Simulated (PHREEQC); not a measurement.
PHREEQC input (ion-association model, phreeqc.dat):

```
SOLUTION 1
  temp 60
  units mmol/kgw
  pH 7 charge
  P 13
  K 13.035
  Cl 1.3
  Na 1.3
END
```

Output (species under 1e-12 mol/kgw left out):

```
Initial solution 1.

-----------------------------Solution composition------------------------------

	Elements           Molality       Moles

	Cl                1.300e-03   1.300e-03
	K                 1.303e-02   1.303e-02
	Na                1.300e-03   1.300e-03
	P                 1.300e-02   1.300e-02

----------------------------Description of solution----------------------------

                                       pH  =   4.806      Charge balance
                                       pe  =   4.000
    Specific Conductance (µS/cm,  60°C)  = 2703
                        Density (g/cm³)  =   0.98445
                               Volume (L)  =   1.01767
                        Activity of water  =   1.000
                 Ionic strength (mol/kgw)  =   1.444e-02
                       Mass of water (kg)  =   1.000e+00
                 Total alkalinity (eq/kg)  =   3.500e-05
                       Temperature (°C)  =  60.00
                  Electrical balance (eq)  =   2.587e-12
 Percent error, 100*(Cat-|An|)/(Cat+|An|)  =   0.00
                               Iterations  =   9
                                  Total H  = 1.110384e+02
                                  Total O  = 5.555822e+01

----------------------------Distribution of species----------------------------

                                               Log       Log       Log    mole V
   Species          Molality    Activity  Molality  Activity     Gamma  cm³/mol

   H+              1.748e-05   1.565e-05    -4.757    -4.806    -0.048      0.00
   OH-             7.039e-09   6.166e-09    -8.152    -8.210    -0.058     -3.82
   H2O             5.551e+01   9.995e-01     1.744    -0.000     0.000     18.32
Cl            1.300e-03
   Cl-             1.300e-03   1.140e-03    -2.886    -2.943    -0.057     18.17
K             1.303e-02
   K+              1.303e-02   1.142e-02    -1.885    -1.942    -0.057      9.83
   KHPO4-          1.356e-06   1.197e-06    -5.868    -5.922    -0.054     36.32
Na            1.300e-03
   Na+             1.300e-03   1.145e-03    -2.886    -2.941    -0.055     -0.15
   NaHPO4-         1.359e-07   1.200e-07    -6.867    -6.921    -0.054     34.08
P             1.300e-02
   H2PO4-          1.287e-02   1.137e-02    -1.890    -1.944    -0.054     32.31
   HPO4-2          8.891e-05   5.376e-05    -4.051    -4.270    -0.218      5.14
   H3PO4           3.793e-05   3.805e-05    -4.421    -4.420     0.001     48.67
   KHPO4-          1.356e-06   1.197e-06    -5.868    -5.922    -0.054     36.32
   NaHPO4-         1.359e-07   1.200e-07    -6.867    -6.921    -0.054     34.08
   PO4-3           9.342e-12   2.896e-12   -11.030   -11.538    -0.509    -26.44

------------------------------Saturation indices-------------------------------

  Phase               SI** log IAP   log K(333 K,   1 atm)

  H2(g)           -17.76    -20.90   -3.14  H2
  H2O(g)           -0.71     -0.00    0.71  H2O
  Halite           -7.48     -5.88    1.60  NaCl
  O2(g)           -37.41    -40.48   -3.06  O2
  Sylvite          -5.94     -4.89    1.06  KCl

**For a gas, SI = log10(fugacity). Fugacity = pressure * phi / 1 atm.
  For ideal gases, phi = 1.
```

This is a speciation only: nothing precipitates in the calculation. At this temperature some constants are extrapolated from 25 °C, and those without enthalpy data are left unchanged. Rows of some solids may be left out of the saturation table. The pe isn't typed and stays at its default of 4, so the indices of metals, sulfur and redox gases mean little. Solids whose constants lack an enthalpy keep their 25 °C log K in the table.
